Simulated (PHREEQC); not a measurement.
0.041 g of hydrous ferric oxide (600 m²/g; 0.2 weak and 0.005 strong sites per Fe, Dzombak-Morel constants, diffuse double layer) in 1 kg of water with 0.1 mol/kgw of an inert sodium salt and 4.4e-06 mol/kgw SrCl2 and 1.3e-07 mol/kgw CdCl2, at 25 °C; the pH is set by adding NaOH or the inert anion's acid. Oxygen is held at 0.21 atm. CO2 from the air is kept out. Precipitation was switched off in this run.

The series has 17 steps of pH, from 4 to 12.

The numbers come from PHREEQC with the ion-association model, wateq4f.dat.

Near which pH is half of the Sr sorbed, and on which side is more sorbed?

Near pH 9.4, with more sorbed at higher pH.

Near which pH is half of the Cd sorbed, and on which side is more sorbed?

Near pH 6.8, with more sorbed at higher pH.
